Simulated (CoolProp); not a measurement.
A single-stage vapour-compression cycle with the fluid: evaporating at 204.15 K (dew point), condensing at 245.15 K (bubble point), superheat 5 K, subcooling 2 K, compressor efficiency 0.65, no pressure losses. The same conditions are run with several fluids, on thermodynamics alone (safety and materials aside).

Model: reference Helmholtz-energy equation of state of each fluid (ethylene: Smukala 2000; hydrogen sulfide: Lemmon 2006; R143a: Lemmon and Jacobsen 2000; R1234yf: Lemmon 2022; R125: Lemmon 2005; CH3F (R41): Lemmon 2006), in CoolProp.

| fluid | cooling COP | pressure ratio | discharge temperature (K) | refrigerating effect (kJ/kg) | volumetric capacity (kJ/m³) |
|---|---|---|---|---|---|
| ethylene | 2.46 | 3.80 | 311.8 | 324 | 3120 |
| hydrogen sulfide | 2.65 | 6.43 | 392.1 | 483 | 614 |
| R143a | 2.77 | 7.32 | 296.0 | 193 | 303 |
| R1234yf | 2.79 | 9.08 | 283.4 | 158 | 125 |
| R125 | 2.74 | 7.73 | 282.7 | 135 | 303 |
| CH3F (R41) | 2.62 | 5.31 | 350.3 | 396 | 1350 |
